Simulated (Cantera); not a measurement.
Standard-state values (1 bar) from the NASA 1993 polynomials, evaluated with Cantera. Values are per mole of reaction as written; species without (g) are pure solids or liquids, kept so even where they would boil at 1 bar.

Si + Cl2(g) → SiCl2(g), with ΔH° = -168.6 kJ and ΔS° = 39.4 J/K at 300 K.

Q: How far is the shortcut ΔG° ≈ ΔH°(300 K) − T·ΔS°(300 K) from the full temperature-dependent value at 473, 573, 673, 773, 873, 973, 1073 K?

A: 
```json
[
 {"T (K)": "473", "shortcut (kJ)": "-187.3", "full (kJ)": "-187.1", "difference (kJ)": "-0.1", "difference in log10 K": "0.01"},
 {"T (K)": "573", "shortcut (kJ)": "-191.2", "full (kJ)": "-190.9", "difference (kJ)": "-0.3", "difference in log10 K": "0.03"},
 {"T (K)": "673", "shortcut (kJ)": "-195.2", "full (kJ)": "-194.5", "difference (kJ)": "-0.6", "difference in log10 K": "0.05"},
 {"T (K)": "773", "shortcut (kJ)": "-199.1", "full (kJ)": "-198.1", "difference (kJ)": "-1.0", "difference in log10 K": "0.07"},
 {"T (K)": "873", "shortcut (kJ)": "-203.0", "full (kJ)": "-201.6", "difference (kJ)": "-1.4", "difference in log10 K": "0.08"},
 {"T (K)": "973", "shortcut (kJ)": "-207.0", "full (kJ)": "-205.1", "difference (kJ)": "-1.9", "difference in log10 K": "0.10"},
 {"T (K)": "1073", "shortcut (kJ)": "-210.9", "full (kJ)": "-208.4", "difference (kJ)": "-2.5", "difference in log10 K": "0.12"}
]
```
The shortcut ignores the heat-capacity change of the reaction.
